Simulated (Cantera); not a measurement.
A closed system holds: 1 mol C2H2, 2 mol NH3, 23 mol H2, held at 1373.15 K and 1.00 Torr.

Cantera equilibrium calculation (NASA polynomials, part measured and part estimated; ideal gas, pure solids and liquids). Candidate condensed phases: C, C6H6, C7H8, C8H18; 92 gas species. Equilibrium is a limit: real reactors are often held back by kinetics, nucleation or transport.

Base state: H2 0.964, N2 0.0357, H 8.97e-5, HCN 7.37e-5 (mole fractions); condensed: C(graphite).

Question: What changes in the equilibrium state with this change: C2H2 replaced by CO?

Answer: 
| species | before | after |
|---|---|---|
| H2 | 0.964 | 0.928 |
| N2 | 0.0357 | 0.0357 |
| CO | 0 | 0.0357 |
| HCN | 7.37e-5 | 3.73e-6 |
| H | 8.97e-5 | 8.81e-5 |
| C(graphite), mol | 2.00 | 0 |
Further candidate phases: H2O.
